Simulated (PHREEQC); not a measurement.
A solution holds 0.054 mol HF, 0.0038 mol (NH4)2SiF6, 0.0013 mol H3PO4 and 0.00079 mol H2SO4 per kg of water, at 25 °C. It is in equilibrium with CO2 at log p = -3.4 (atm). Otherwise closed; pH follows from the charge balance.

The numbers come from PHREEQC with the ion-association model, phreeqc.dat.

Precipitation was switched off in this run.

Question: Order these S species by the share of S that they hold, largest first: NH4SO4-, SO4-2, HSO4-.

Answer: SO4-2 (66 %), HSO4- (31 %), NH4SO4- (3.7 %)

Question: Order these F species by the share of F that they hold, largest first: F-, HF2-, HF, SiF6-2.

Answer: HF (61 %), SiF6-2 (30 %), F- (6.6 %), HF2- (2.4 %)

The pH is 2.15 and the ionic strength 0.0199 mol/kgw. SiF6-2 is the database's only silicon fluoride.
